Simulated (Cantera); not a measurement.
An adiabatic, constant-volume homogeneous reactor starts with 5.49 % C₂H₄, 19.8 % O₂, 74.7 % N₂, equivalence ratio 0.83, at 1773 K and 1200000 Pa.

Cantera simulation using GRI-Mech 3.0 (53 species, 325 reactions); the numbers are that mechanism's predictions, not measurements. GRI-Mech 3.0 was tuned for natural gas; its chemistry of ethylene as a main component is partial and can be far from experiment. The pressure lies above the range GRI-Mech 3.0 was tuned for (to about 10 atm). Above 3000 K some thermodynamic fits are extrapolated.

### Question
Predict: time of steepest temperature rise; temperature at 4.00 s; equilibrium temperature; x(O₂) at 4.00 s; x(NO) at 4.00 s; x(N₂O) at 4.00 s.

### Answer
- time of steepest temperature rise = 1.42 µs
- temperature at 4.00 s = 3229 K
- equilibrium temperature = 3229 K
- x(O₂) at 4.00 s = 0.0377 (gas-phase equilibrium 0.0377)
- x(NO) at 4.00 s = 0.0248 (gas-phase equilibrium 0.0248)
- x(N₂O) at 4.00 s = 6.43e-6 (gas-phase equilibrium 6.43e-6)
